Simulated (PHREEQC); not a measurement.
PHREEQC input (ion-association model, phreeqc.dat):

```
SOLUTION 1
  temp 25
  units mg/kgw
  pH 2.11
  pe 11.2
  Na 49 charge
  K 42.8
  Ca 40.3
  Mg 15.9
  Cl 40.3
  S(6) 1000 as SO4
  Fe(3) 0.314
  Mn(2) 2.98
END
```

Output (species under 1e-08 mol/kgw left out):

```
Initial solution 1.

-----------------------------Solution composition------------------------------

	Elements           Molality       Moles

	Ca                1.005e-03   1.005e-03
	Cl                1.137e-03   1.137e-03
	Fe(3)             5.623e-06   5.623e-06
	K                 1.095e-03   1.095e-03
	Mg                6.540e-04   6.540e-04
	Mn(2)             5.424e-05   5.424e-05
	Na                5.395e-03   5.395e-03  Charge balance
	S(6)              1.041e-02   1.041e-02

----------------------------Description of solution----------------------------

                                       pH  =   2.110
                                       pe  =  11.200
    Specific Conductance (µS/cm,  25°C)  = 4275
                        Density (g/cm³)  =   0.99809
                               Volume (L)  =   1.00320
                        Activity of water  =   1.000
                 Ionic strength (mol/kgw)  =   2.543e-02
                       Mass of water (kg)  =   1.000e+00
                 Total alkalinity (eq/kg)  =  -1.203e-02
                       Temperature (°C)  =  25.00
                  Electrical balance (eq)  =   1.978e-10
 Percent error, 100*(Cat-|An|)/(Cat+|An|)  =   0.00
                               Iterations  =   7
                                  Total H  = 1.110245e+02
                                  Total O  = 5.554786e+01

----------------------------Distribution of species----------------------------

                                               Log       Log       Log    mole V
   Species          Molality    Activity  Molality  Activity     Gamma  cm³/mol

   H+              8.816e-03   7.762e-03    -2.055    -2.110    -0.055      0.00
   H2O             5.551e+01   9.995e-01     1.744    -0.000     0.000     18.07
Ca            1.005e-03
   Ca+2            7.290e-04   4.066e-04    -3.137    -3.391    -0.254    -17.77
   CaSO4           2.609e-04   2.624e-04    -3.584    -3.581     0.003      7.50
   CaHSO4+         1.560e-05   1.339e-05    -4.807    -4.873    -0.066     (0)
Cl            1.137e-03
   Cl-             1.137e-03   9.721e-04    -2.944    -3.012    -0.068     18.19
   MnCl+           1.032e-07   8.897e-08    -6.986    -7.051    -0.064     -3.00
Fe(3)         5.623e-06
   FeSO4+          4.626e-06   3.988e-06    -5.335    -5.399    -0.064     (0)
   Fe(SO4)2-       3.689e-07   3.167e-07    -6.433    -6.499    -0.066     (0)
   Fe+3            3.150e-07   1.002e-07    -6.502    -6.999    -0.497     (0)
   FeHSO4+2        1.526e-07   8.289e-08    -6.816    -7.081    -0.265     (0)
   FeOH+2          1.508e-07   8.329e-08    -6.822    -7.079    -0.258     (0)
K             1.095e-03
   K+              1.068e-03   9.122e-04    -2.972    -3.040    -0.068      9.12
   KSO4-           2.692e-05   2.327e-05    -4.570    -4.633    -0.063     34.23
Mg            6.540e-04
   Mg+2            4.423e-04   2.502e-04    -3.354    -3.602    -0.247    -21.46
   MgSO4           2.117e-04   2.129e-04    -3.674    -3.672     0.003      5.84
Mn(2)         5.424e-05
   Mn+2            3.972e-05   2.247e-05    -4.401    -4.648    -0.248    -19.23
   MnSO4           1.442e-05   1.450e-05    -4.841    -4.839     0.003     22.54
   MnCl+           1.032e-07   8.897e-08    -6.986    -7.051    -0.064     -3.00
Na            5.395e-03
   Na+             5.299e-03   4.563e-03    -2.276    -2.341    -0.065     -1.30
   NaSO4-          9.606e-05   8.301e-05    -4.017    -4.081    -0.063     14.86
S(6)          1.041e-02
   SO4-2           6.588e-03   3.630e-03    -2.181    -2.440    -0.259     14.99
   HSO4-           3.191e-03   2.740e-03    -2.496    -2.562    -0.066     40.40
   CaSO4           2.609e-04   2.624e-04    -3.584    -3.581     0.003      7.50
   MgSO4           2.117e-04   2.129e-04    -3.674    -3.672     0.003      5.84
   NaSO4-          9.606e-05   8.301e-05    -4.017    -4.081    -0.063     14.86
   KSO4-           2.692e-05   2.327e-05    -4.570    -4.633    -0.063     34.23
   CaHSO4+         1.560e-05   1.339e-05    -4.807    -4.873    -0.066     (0)
   MnSO4           1.442e-05   1.450e-05    -4.841    -4.839     0.003     22.54
   FeSO4+          4.626e-06   3.988e-06    -5.335    -5.399    -0.064     (0)
   Fe(SO4)2-       3.689e-07   3.167e-07    -6.433    -6.499    -0.066     (0)
   FeHSO4+2        1.526e-07   8.289e-08    -6.816    -7.081    -0.265     (0)

------------------------------Saturation indices-------------------------------

  Phase               SI** log IAP   log K(298 K,   1 atm)

  Fe(OH)3(a)       -5.56     -0.67    4.89  Fe(OH)3
  Goethite          0.33     -0.67   -1.00  FeOOH
  Gypsum           -1.25     -5.83   -4.58  CaSO4:2H2O
  H2(g)           -26.67    -29.77   -3.10  H2
  H2O(g)           -1.50     -0.00    1.50  H2O
  Halite           -6.92     -5.35    1.57  NaCl
  Hausmannite     -35.70     25.33   61.03  Mn3O4
  Hematite          2.67     -1.34   -4.01  Fe2O3
  Jarosite-K       -7.05    -16.26   -9.21  KFe3(SO4)2(OH)6
  Manganite       -12.46     12.88   25.34  MnOOH
  O2(g)           -29.95    -32.84   -2.89  O2
  Pyrochroite     -15.63     -0.43   15.20  Mn(OH)2
  Pyrolusite      -15.19     26.19   41.38  MnO2:H2O
  Sylvite          -6.95     -6.05    0.90  KCl

**For a gas, SI = log10(fugacity). Fugacity = pressure * phi / 1 atm.
  For ideal gases, phi = 1.
```

No solid was allowed to form. Saturation is exceeded, for instance for Hematite (slow to form), Goethite (slow to form); the values hold only as long as no solid forms. Species that the database lacks are ignored. Rows of some solids may be left out of the saturation table.
